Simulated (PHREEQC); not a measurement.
## Brackish or sea water

Model water analysis in mmol/kgw, 25 °C, pH 7.03, pe 12.9: Na 219; K 4.5; Ca 19.4; Mg 8.97; Cl 241; S(6) 20.6; Alkalinity (meq/kgw) 1.16; Sr 4.65; Zn 0.0852; Ba 0.02.

Valence states are taken as typed.

Computed with PHREEQC (ion-association model, phreeqc.dat).

This is a speciation only: nothing precipitates in the calculation.

### Question
What ionic strength does the model give?

### Answer
ionic strength 0.314 mol/kgw.

### Question
In which forms is Sr present?

### Answer
Sr+2 86 %, SrSO4 14 % of the Sr.

The solution is supersaturated, for example in Barite, Celestite, so a real one may precipitate; this is no full list.
